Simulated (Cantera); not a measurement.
A perfectly stirred reactor is fed with C2H4 : O2 : N2 = 1 : 6.25 : 23.5 (molar parts), at 2.30 bar; it is adiabatic with a 425 K inlet, and is followed from long to short residence time, starting on the burning branch (τ in s: 0.073, 0.031, 0.014, 0.0059, 0.0025, 0.0011, 0.00047, 0.0002, 8.8e-05).

Model: GRI-Mech 3.0 (53 species, 325 reactions), integrated in Cantera. GRI-Mech 3.0 was tuned for natural gas; its chemistry of ethylene as a main component is partial and can be far from experiment.

One state of this run: T (K) = 1469; x C2H4 = 0.000428; x O2 = 0.115; x OH = 0.00154; x C2H6 = 1.02e-7; x C2H = 6.89e-9. x: mole fraction; the columns are a selection and need not sum to one.

**Question.** Which value of τ (s) does it belong to?
(A) 8.8e-5
(B) 0.00047
(C) 0.0011
(D) 0.00020

**Answer.** D, 0.00020
